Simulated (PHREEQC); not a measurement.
PHREEQC input (ion-association model, wateq4f.dat):

```
SOLUTION_MASTER_SPECIES
  An  An-  0  An  62.0  # stands for a non-complexing anion
SOLUTION_SPECIES
  An- = An-
    -log_k 0
    -gamma 3.0 0
PHASES
  Fix_H+
    H+ = H+
    -log_k 0
SOLUTION 1
  temp 25
  units mmol/kgw
  pH 7 charge
  F 0.01
  Na 1.0178
  As(3) 0.0078
  Cl 0.0086
  Pb 0.0043
  An 1
END
SELECTED_OUTPUT 1
  -reset false
  -pH true
  -pe true
  -ionic_strength true
  -water true
  -totals As Cl F Na Pb As(3) As(5)
  -molalities Hfo_wOH Hfo_wOH2+ Hfo_wO- Hfo_sOH Hfo_sOH2+ Hfo_sO- Hfo_wH2AsO3 Hfo_sOPb+ Hfo_wOPb+ Hfo_wF
    Hfo_wOHF-
  -saturation_indices PbF2 Matlockite Litharge Cotunnite Laurionite Arsenolite Halite
USER_PUNCH 1
  -headings sigma psi
  10 PUNCH EDL("sigma", "Hfo"), EDL("psi", "Hfo")
PRINT
  -reset false
USE solution 1
SURFACE 1
  Hfo_wOH 0.000182022 600 0.081
  Hfo_sOH 4.55056e-06
EQUILIBRIUM_PHASES 1
  Fix_H+ -4 HAn 10
    -force_equality true
END
# ... the last block is repeated for the other 12 points of pH, with NaOH or the acid as the point needs
```

Selected output (columns that matter, 10 of 13 rows; pH added in front):

```
pH	mu	As	F	Na	Pb	m_Hfo_wOH	si_PbF2	si_Matlockite	si_Litharge	si_Cotunnite	si_Arsenolite	si_Halite	sigma	psi
4	0.0011593	2.9655e-07	6.6074e-07	0.0010178	3.3762e-06	9.8412e-05	-10.609	-7.4459	-10.258	-10.933	-11.676	-9.6731	0.10997	0.20598
4.67	0.0010604	2.536e-07	1.4312e-06	0.0010178	1.4617e-06	0.00011574	-10.207	-7.4246	-9.2793	-11.292	-11.812	-9.6717	0.063912	0.18041
6	0.0010237	2.262e-07	6.3222e-06	0.0010178	3.9859e-08	0.00013032	-10.461	-8.3368	-8.1898	-12.862	-11.911	-9.6711	0.018948	0.1193
6.67	0.0010204	2.2264e-07	8.7051e-06	0.0010178	2.5044e-09	0.00013282	-11.411	-9.4257	-8.0782	-14.091	-11.928	-9.6711	0.009282	0.084194
7.33	0.0010188	2.2411e-07	9.6577e-06	0.0010178	1.6727e-10	0.00013354	-12.6	-10.661	-8.0382	-15.371	-11.932	-9.6711	0.003966	0.047402
8.67	0.0010241	2.9356e-07	9.9825e-06	0.0010247	2.9407e-12	0.0001336	-15.214	-13.289	-8.0007	-18.013	-11.941	-9.6682	-0.0022922	-0.02969
9.33	0.0010428	5.432e-07	9.996e-06	0.0010444	9.6706e-13	0.00013354	-16.51	-14.585	-7.9773	-19.31	-11.97	-9.6602	-0.0065209	-0.06739
10	0.0011276	1.5265e-06	9.9991e-06	0.0011314	6.4726e-13	0.00013356	-17.806	-15.881	-7.9321	-20.606	-12.096	-9.6267	-0.014784	-0.10446
11.33	0.0033261	6.5371e-06	9.9999e-06	0.0033468	5.6966e-12	0.00012205	-20.114	-18.189	-7.5579	-22.914	-13.41	-9.1775	-0.081965	-0.16387
12	0.012307	7.61e-06	9.9999e-06	0.012356	2.9846e-10	7.7529e-05	-20.811	-18.884	-6.8664	-23.607	-14.662	-8.6541	-0.19343	-0.17434
```
